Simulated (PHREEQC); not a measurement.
Synthetic water in mmol/kgw, 25 °C, pH 2.68, pe 8.8:

```tsv
constituent	mmol/kgw
Na	10.3
K	0.238
Ca	2.81
Mg	4.96
Cl	0.711
S(6)	14.9
Ba	0.02
Sr	0.00673
Li	0.79
```

Valence states are taken as typed.

Computed with PHREEQC (ion-association model, phreeqc.dat).

This is a speciation only: nothing precipitates in the calculation.

### Question
What ionic strength, specific conductance does the model give?

### Answer
ionic strength 0.0389 mol/kgw; specific conductance 3080 µS/cm.

### Question
In which forms is K present?

### Answer
K+ 97 %, KSO4- 3.5 % of the K.

Saturation is exceeded, for instance for Barite; the values hold only as long as no solid forms.
